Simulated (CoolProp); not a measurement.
A single-stage vapour-compression cycle with the fluid: evaporating at 207.15 K (dew point), condensing at 258.15 K (bubble point), superheat 10 K, subcooling 8 K, compressor efficiency 0.8, no pressure losses. The same conditions are run with several fluids, on thermodynamics alone (safety and materials aside).

The numbers come from the reference Helmholtz-energy equation of state of each fluid (ethylene: Smukala 2000; R134a: Tillner-Roth 1994; propylene: Lemmon 2013; CH2F2 (R32): Tillner-Roth 1997; hydrogen chloride: Thol 2018; CHF3 (R23): Penoncello 2003) in CoolProp.

### Question
Rank ethylene, R134a, propylene, CH2F2 (R32), hydrogen chloride, CHF3 (R23) by cooling COP, highest first.

### Answer
R134a (2.79), propylene (2.77), CH2F2 (R32) (2.61), CHF3 (R23) (2.54), hydrogen chloride (2.48), ethylene (2.36)

| fluid | pressure ratio | discharge temperature (K) | refrigerating effect (kJ/kg) | volumetric capacity (kJ/m³) |
|---|---|---|---|---|
| ethylene | 4.75 | 324.5 | 312 | 3250 |
| R134a | 15.4 | 310.5 | 195 | 118 |
| propylene | 9.00 | 317.0 | 376 | 359 |
| CH2F2 (R32) | 10.6 | 375.9 | 336 | 454 |
| hydrogen chloride | 6.41 | 401.3 | 356 | 2020 |
| CHF3 (R23) | 6.90 | 327.1 | 175 | 1700 |
